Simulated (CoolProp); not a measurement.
The fluid at 358.56 K and 0.0173 MPa (gas) is heated at constant pressure to 403.5 K. The same conditions are run with several fluids, on thermodynamics alone (safety and materials aside).

The numbers come from the reference Helmholtz-energy equation of state of each fluid (hexamethyldisiloxane (MM): Thol 2016; n-hexane: Thol 2019; 1,2-dichloroethane: Thol 2015; C3F8 (R218): Lemmon 2006; R1123: Akasaka 2020) in CoolProp.

| fluid | heat (kJ/kg) | final density (kg/m³) |
|---|---|---|
| hexamethyldisiloxane (MM) | ___ | ___ |
| n-hexane | ___ | ___ |
| 1,2-dichloroethane | ___ | 0.512 |
| C3F8 (R218) | ___ | ___ |
| R1123 | ___ | 0.423 |

### Question
Some entries are withheld; supply them.

### Answer

- hexamethyldisiloxane (MM), heat (kJ/kg): 77.1
- hexamethyldisiloxane (MM), final density (kg/m³): 0.844
- n-hexane, heat (kJ/kg): 91.8
- n-hexane, final density (kg/m³): 0.446
- 1,2-dichloroethane, heat (kJ/kg): 40.8
- C3F8 (R218), heat (kJ/kg): 40.7
- C3F8 (R218), final density (kg/m³): 0.971
- R1123, heat (kJ/kg): 43.6
